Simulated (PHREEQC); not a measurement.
Model water analysis in mmol/kgw, 25 °C, pH 2.48, pe 9.3: Na 70.7; K 0.819; Ca 0.757; Mg 2.87; Cl 22.3; S(6) 32.6; Ni 0.0109; Zn 0.0142; Li 0.0879; Sr 2.24; Pb 0.0943.

Valence states are taken as typed.

Equilibrium calculation in PHREEQC: ion-association model, wateq4f.dat.

```json
{
 "ionic_strength": "0.105 mol/kgw",
 "total_alkalinity": "-7.62 meq/kg",
 "charge_balance_error": "2.4 %"
}
```

```json
[
 {"species": "Na+", "molality": "0.0678", "activity": "0.0529", "log γ": "-0.108"},
 {"species": "SO4-2", "molality": "0.0235", "activity": "0.00863", "log γ": "-0.435"},
 {"species": "Cl-", "molality": "0.0223", "activity": "0.0170", "log γ": "-0.119"},
 {"species": "H+", "molality": "0.00402", "activity": "0.00331", "log γ": "-0.084"},
 {"species": "HSO4-", "molality": "0.00359", "activity": "0.00278", "log γ": "-0.112"},
 {"species": "NaSO4-", "molality": "0.00291", "activity": "0.00229", "log γ": "-0.105"},
 {"species": "Mg+2", "molality": "0.00160", "activity": "0.000643", "log γ": "-0.396"},
 {"species": "Sr+2", "molality": "0.00137", "activity": "0.000531", "log γ": "-0.411"},
 {"species": "MgSO4", "molality": "0.00127", "activity": "0.00130", "log γ": "0.010"},
 {"species": "SrSO4", "molality": "0.000873", "activity": "0.000894", "log γ": "0.010"},
 {"species": "K+", "molality": "0.000773", "activity": "0.000589", "log γ": "-0.119"},
 {"species": "Ca+2", "molality": "0.000455", "activity": "0.000175", "log γ": "-0.414"},
 {"species": "CaSO4", "molality": "0.000295", "activity": "0.000302", "log γ": "0.010"},
 {"species": "Li+", "molality": "8.47e-5", "activity": "6.71e-5", "log γ": "-0.101"},
 {"species": "PbSO4", "molality": "5.00e-5", "activity": "5.12e-5", "log γ": "0.010"}
]
```

Precipitation was switched off in this run. Examples of supersaturated solids here: Celestite, Anglesite. Others may be too. Complexes and solids missing from the database can't appear.
